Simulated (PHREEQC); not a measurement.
PHREEQC input (ion-association model, wateq4f.dat):

```
SOLUTION_MASTER_SPECIES
  Tma  Tma+  0  Tma  74.145  # tetramethylammonium, taken as a free cation
SOLUTION_SPECIES
  Tma+ = Tma+
    -log_k 0
    -gamma 4.0 0
SOLUTION 1
  temp 25
  units mmol/kgw
  pH 7 charge
  Tma 2.06
  Si 0.84
  K 1.68
  Cl 0.36
END
```

Output:

```
Initial solution 1.

-----------------------------Solution composition------------------------------

	Elements           Molality       Moles

	Cl                3.600e-04   3.600e-04
	K                 1.680e-03   1.680e-03
	Si                8.400e-04   8.400e-04
	Tma               2.060e-03   2.060e-03

----------------------------Description of solution----------------------------

                                       pH  =  11.376      Charge balance
                                       pe  =   4.000
                        Activity of water  =   1.000
                 Ionic strength (mol/kgw)  =   3.756e-03
                       Mass of water (kg)  =   1.000e+00
                 Total alkalinity (eq/kg)  =   3.380e-03
                       Temperature (°C)  =  25.00
                  Electrical balance (eq)  =  -2.105e-13
 Percent error, 100*(Cat-|An|)/(Cat+|An|)  =  -0.00
                               Iterations  =   9
                                  Total H  = 1.110175e+02
                                  Total O  = 5.551212e+01

----------------------------Distribution of species----------------------------

                                               Log       Log       Log    mole V
   Species          Molality    Activity  Molality  Activity     Gamma  cm³/mol

   OH-             2.546e-03   2.380e-03    -2.594    -2.623    -0.029     (0)
   H+              4.470e-12   4.205e-12   -11.350   -11.376    -0.026      0.00
   H2O             5.551e+01   9.999e-01     1.744    -0.000     0.000     18.07
Cl            3.600e-04
   Cl-             3.600e-04   3.366e-04    -3.444    -3.473    -0.029     (0)
H(0)          2.502e-34
   H2              1.251e-34   1.252e-34   -33.903   -33.902     0.000     (0)
K             1.680e-03
   K+              1.680e-03   1.571e-03    -2.775    -2.804    -0.029     (0)
O(0)          5.312e-25
   O2              2.656e-25   2.658e-25   -24.576   -24.575     0.000     (0)
Si            8.400e-04
   H3SiO4-         8.028e-04   7.511e-04    -3.095    -3.124    -0.029     (0)
   H4SiO4          2.140e-05   2.142e-05    -4.670    -4.669     0.000     (0)
   H2SiO4-2        1.575e-05   1.215e-05    -4.803    -4.915    -0.113     (0)
Tma           2.060e-03
   Tma+            2.060e-03   1.927e-03    -2.686    -2.715    -0.029     (0)

------------------------------Saturation indices-------------------------------

  Phase               SI** log IAP   log K(298 K,   1 atm)

  Chalcedony       -1.12     -4.67   -3.55  SiO2
  Cristobalite     -1.08     -4.67   -3.59  SiO2
  H2(g)           -30.75    -33.90   -3.15  H2
  H2O(g)           -1.51     -0.00    1.51  H2O
  O2(g)           -21.68    -24.58   -2.89  O2
  Quartz           -0.69     -4.67   -3.98  SiO2
  Silicagel        -1.65     -4.67   -3.02  SiO2
  SiO2(a)          -1.96     -4.67   -2.71  SiO2

**For a gas, SI = log10(fugacity). Fugacity = pressure * phi / 1 atm.
  For ideal gases, phi = 1.
```

This is a speciation only: nothing precipitates in the calculation. (CH3)4N+ isn't in the database: it is added as a free cation with an ion size of 4 Å. Rows of some solids may be left out of the saturation table. The pe isn't typed and stays at its default of 4, so the indices of metals, sulfur and redox gases mean little.
